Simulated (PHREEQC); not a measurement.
0.022 mol of Quartz (SiO2) reacts with 1 kg of water at 25 °C by the database's rate law, with 45 m² per mol, salt factor 1. Oxygen is held at 0.21 atm. CO2 from the air is kept out. Precipitation was switched off in this run.

Equilibrium calculation in PHREEQC: ion-association model, phreeqc.dat.

```csv
time (s),pH,dissolved Si (mol/kgw),SI of Quartz
50000,7.00,1.01e-9,-5.02
79200,7.00,1.59e-9,-4.82
126000,7.00,2.53e-9,-4.62
199000,7.00,4.00e-9,-4.42
315000,7.00,6.34e-9,-4.22
500000,7.00,1.01e-8,-4.02
792000,7.00,1.59e-8,-3.82
1260000,7.00,2.53e-8,-3.62
1990000,7.00,4.00e-8,-3.42
3150000,7.00,6.33e-8,-3.22
5000000,7.00,1.01e-7,-3.02
7920000,7.00,1.59e-7,-2.82
1.26e7,7.00,2.53e-7,-2.62
1.99e7,7.00,3.99e-7,-2.42
3.15e7,7.00,6.31e-7,-2.22
5.00e7,6.99,1.00e-6,-2.02
```
